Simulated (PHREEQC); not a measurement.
PHREEQC input (ion-association model, phreeqc.dat):

```
SOLUTION 1
  temp 85
  pressure 300
  units mmol/kgw
  pH 7 charge
  N(5) 14
  Cl 17.72
  Na 0.12
  Mg 8.8
END
```

Output:

```
Initial solution 1.

-----------------------------Solution composition------------------------------

	Elements           Molality       Moles

	Cl                1.772e-02   1.772e-02
	Mg                8.800e-03   8.800e-03
	N(5)              1.400e-02   1.400e-02
	Na                1.200e-04   1.200e-04

----------------------------Description of solution----------------------------

                                       pH  =   1.925      Charge balance
                                       pe  =   4.000
    Specific Conductance (µS/cm,  85°C)  = 18260
                        Density (g/cm³)  =   0.98298
                               Volume (L)  =   1.01908
                        Activity of water  =   0.999
                 Ionic strength (mol/kgw)  =   4.052e-02
                       Mass of water (kg)  =   1.000e+00
                 Total alkalinity (eq/kg)  =  -1.400e-02
                       Temperature (°C)  =  85.00
                           Pressure (atm)  = 300.00
                  Electrical balance (eq)  =   4.206e-12
 Percent error, 100*(Cat-|An|)/(Cat+|An|)  =   0.00
                               Iterations  =   9
                                  Total H  = 1.110264e+02
                                  Total O  = 5.554822e+01

----------------------------Distribution of species----------------------------

                                               Log       Log       Log    mole V
   Species          Molality    Activity  Molality  Activity     Gamma  cm³/mol

   H+              1.400e-02   1.189e-02    -1.854    -1.925    -0.071      0.00
   OH-             4.248e-11   3.436e-11   -10.372   -10.464    -0.092     -5.71
   H2O             5.551e+01   9.991e-01     1.744    -0.000     0.000     18.35
Cl            1.772e-02
   Cl-             1.772e-02   1.438e-02    -1.752    -1.842    -0.091     17.60
H(0)          9.037e-16
   H2              4.519e-16   4.561e-16   -15.345   -15.341     0.004     28.44
Mg            8.800e-03
   Mg+2            8.800e-03   4.172e-03    -2.056    -2.380    -0.324    -21.42
   MgOH+           1.346e-10   1.122e-10    -9.871    -9.950    -0.079     (0)
N(5)          1.400e-02
   NO3-            1.400e-02   1.125e-02    -1.854    -1.949    -0.095     31.82
Na            1.200e-04
   Na+             1.200e-04   9.844e-05    -3.921    -4.007    -0.086      1.21
   NaOH            3.201e-25   3.231e-25   -24.495   -24.491     0.004     (0)
O(0)          0.000e+00
   O2              0.000e+00   0.000e+00   -45.816   -45.812     0.004     32.53

------------------------------Saturation indices-------------------------------

  Phase               SI** log IAP   log K(358 K, 300 atm)

  H2(g)           -12.09    -15.34   -3.25  H2
  H2O(g)           -0.17     -0.00    0.17  H2O
  Halite           -7.50     -5.85    1.65  NaCl
  O2(g)           -42.56    -45.81   -3.25  O2

**For a gas, SI = log10(fugacity). Fugacity = pressure * phi / 1 atm.
  For ideal gases, phi = 1.
```

Precipitation was switched off in this run. Under pressure, the constants of complexes without a molar volume in the database are unreliable. Constants without temperature data keep their 25 °C values here. Rows of some solids may be left out of the saturation table. The pe isn't typed and stays at its default of 4, so the indices of metals, sulfur and redox gases mean little. Solids whose constants lack an enthalpy keep their 25 °C log K in the table. Solids without a molar volume get a wrong pressure term in the table.
